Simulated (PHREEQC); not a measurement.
Part of a PHREEQC output (ion-association model, wateq4f.dat) (species under 1e-09 mol/kgw left out):

```
Initial solution 1.

-----------------------------Solution composition------------------------------

	Elements           Molality       Moles

	B                 2.800e-03   2.800e-03
	Cl                3.721e-02   3.721e-02
	Cu(2)             1.400e-03   1.400e-03
	F                 1.120e-02   1.120e-02
	K                 3.700e-02   3.700e-02

----------------------------Description of solution----------------------------

                                       pH  =   2.991      Charge balance
                                       pe  =   4.000
                        Activity of water  =   0.999
                 Ionic strength (mol/kgw)  =   4.221e-02
                       Mass of water (kg)  =   1.000e+00
                 Total alkalinity (eq/kg)  =  -8.610e-03
                       Temperature (°C)  =  25.00
                  Electrical balance (eq)  =   1.515e-13
 Percent error, 100*(Cat-|An|)/(Cat+|An|)  =   0.00
                               Iterations  =  13
                                  Total H  = 1.110194e+02
                                  Total O  = 5.550961e+01

----------------------------Distribution of species----------------------------

                                               Log       Log       Log    mole V
   Species          Molality    Activity  Molality  Activity     Gamma  cm³/mol

   H+              1.185e-03   1.020e-03    -2.926    -2.991    -0.065      0.00
   H2O             5.551e+01   9.986e-01     1.744    -0.001     0.000     18.07
B             2.800e-03
   BF4-            1.474e-03   1.199e-03    -2.831    -2.921    -0.090     (0)
   H3BO3           9.700e-04   9.795e-04    -3.013    -3.009     0.004     (0)
   BF3OH-          2.261e-04   1.839e-04    -3.646    -3.735    -0.090     (0)
   BF2(OH)2-       1.288e-04   1.048e-04    -3.890    -3.980    -0.090     (0)
   BF(OH)3-        7.512e-07   6.111e-07    -6.124    -6.214    -0.090     (0)
Cl            3.721e-02
   Cl-             3.714e-02   3.060e-02    -1.430    -1.514    -0.084     (0)
   CuCl+           6.568e-05   5.432e-05    -4.183    -4.265    -0.083     (0)
   CuCl2           8.841e-07   8.927e-07    -6.054    -6.049     0.004     (0)
Cu(2)         1.400e-03
   Cu+2            1.311e-03   6.595e-04    -2.882    -3.181    -0.298     (0)
   CuCl+           6.568e-05   5.432e-05    -4.183    -4.265    -0.083     (0)
   CuF+            2.264e-05   1.881e-05    -4.645    -4.726    -0.080     (0)
   CuCl2           8.841e-07   8.927e-07    -6.054    -6.049     0.004     (0)
   CuOH+           7.808e-09   6.457e-09    -8.107    -8.190    -0.083     (0)
F             1.120e-02
   HF              2.374e-03   2.397e-03    -2.625    -2.620     0.004     (0)
   F-              1.905e-03   1.567e-03    -2.720    -2.805    -0.085     (0)
   BF4-            1.474e-03   1.199e-03    -2.831    -2.921    -0.090     (0)
   BF3OH-          2.261e-04   1.839e-04    -3.646    -3.735    -0.090     (0)
   BF2(OH)2-       1.288e-04   1.048e-04    -3.890    -3.980    -0.090     (0)
   CuF+            2.264e-05   1.881e-05    -4.645    -4.726    -0.080     (0)
   HF2-            1.752e-05   1.441e-05    -4.756    -4.841    -0.085     (0)
   H2F2            1.483e-05   1.497e-05    -4.829    -4.825     0.004     (0)
   BF(OH)3-        7.512e-07   6.111e-07    -6.124    -6.214    -0.090     (0)
K             3.700e-02
   K+              3.700e-02   3.048e-02    -1.432    -1.516    -0.084     (0)

------------------------------Saturation indices-------------------------------

  Phase               SI** log IAP   log K(298 K,   1 atm)

  Atacamite        -6.24      1.10    7.34  Cu2(OH)3Cl
  Cu(OH)2          -5.84      2.80    8.64  Cu(OH)2
  CuF2             -8.17     -8.79   -0.62  CuF2
  CuF2:2H2O        -4.24     -8.79   -4.55  CuF2:2H2O
  H2(g)           -13.98    -17.13   -3.15  H2
  H2O(g)           -1.51     -0.00    1.51  H2O
  Melanothallite   -9.94     -6.21    3.73  CuCl2
  O2(g)           -55.22    -58.12   -2.89  O2
  Tenorite         -4.82      2.80    7.62  CuO

**For a gas, SI = log10(fugacity). Fugacity = pressure * phi / 1 atm.
  For ideal gases, phi = 1.
```

Task: What share of the F does its main species hold, and what mean charge does dissolved F carry?

Result: BF4- holds 53 % of the F; over all its species the charge per F is -0.33.

Precipitation was switched off in this run. Real BF4- forms and hydrolyses slowly; the run takes it at equilibrium. Rows of some solids may be left out of the saturation table. The pe isn't typed and stays at its default of 4, so the indices of metals, sulfur and redox gases mean little.
